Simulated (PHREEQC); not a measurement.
Model water analysis in mg/L, 25 °C, pH 3.32, pe 8.5: Na 182; K 27.3; Ca 330; Mg 283; Cl 89.5; S(6) as SO4 2260; Si as SiO2 2.71.

Cl is adjusted to close the charge balance.
Valence states are taken as typed.

Equilibrium calculation in PHREEQC: ion-association model, wateq4f.dat.

Question: Give the saturation index SI = log(IAP/K) of SiO2(a) (SiO2), Quartz (SiO2), Chalcedony (SiO2), Mirabilite (Na2SO4:10H2O), Epsomite (MgSO4:7H2O), Gypsum (CaSO4:2H2O), before anything precipitates. Which could form?

Answer: SiO2(a) -1.63; Quartz -0.36; Chalcedony -0.79; Mirabilite -5.48; Epsomite -2.54; Gypsum -0.23. All of them are undersaturated. (pH 3.32.)
